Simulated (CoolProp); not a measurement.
A single-stage vapour-compression cycle with the fluid: evaporating at 304.15 K (dew point), condensing at 367.15 K (bubble point), superheat 2 K, subcooling 8 K, compressor efficiency 0.9, no pressure losses. The same conditions are run with several fluids, on thermodynamics alone (safety and materials aside).

Computed with CoolProp (reference Helmholtz-energy equation of state of each fluid (acetone: Lemmon 2006; trans-2-butene: Lemmon 2005; R1233zd(E): Akasaka 2022; 1,2-dichloroethane: Thol 2015; 1-butene: Lemmon 2005; isobutene: Lemmon 2005)).

**Question.** Rank acetone, trans-2-butene, R1233zd(E), 1,2-dichloroethane, 1-butene, isobutene by cooling COP, highest first.

**Answer.** 1,2-dichloroethane (3.84), acetone (3.76), R1233zd(E) (3.33), trans-2-butene (3.30), 1-butene (3.20), isobutene (3.15)

| fluid | pressure ratio | discharge temperature (K) | refrigerating effect (kJ/kg) | volumetric capacity (kJ/m³) |
|---|---|---|---|---|
| acetone | 8.04 | 389.9 | 408 | 379 |
| trans-2-butene | 4.74 | 367.5 | 239 | 1620 |
| R1233zd(E) | 5.69 | 367.2 | 120 | 1040 |
| 1,2-dichloroethane | 10.0 | 392.4 | 280 | 152 |
| 1-butene | 4.48 | 368.1 | 218 | 1890 |
| isobutene | 4.47 | 367.1 | 212 | 1890 |

The compression ends wet for: R1233zd(E); isobutene.
